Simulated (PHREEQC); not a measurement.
# City or well water (model solution)

A made-up water analysis in mg/L, 11 °C, pH 8.08, pe -0.7: Na 18.8; K 10.4; Ca 39.3; Mg 6.69; Cl 8.61; S(6) as SO4 36.8; Alkalinity as HCO3 154; Si as SiO2 0.0452; Ba 5.5.

Valence states are taken as typed.

Computed with PHREEQC (ion-association model, wateq4f.dat).

Question: Give the saturation index SI = log(IAP/K) of Quartz (SiO2), SiO2(a) (SiO2), Chalcedony (SiO2), Magnesite (MgCO3), Barite (BaSO4), before anything precipitates. Which could form?

Answer: Quartz -1.93; SiO2(a) -3.30; Chalcedony -2.41; Magnesite -0.94; Barite +2.06. Supersaturated: Barite. (pH 8.08.)

Constants without temperature data keep their 25 °C values here.
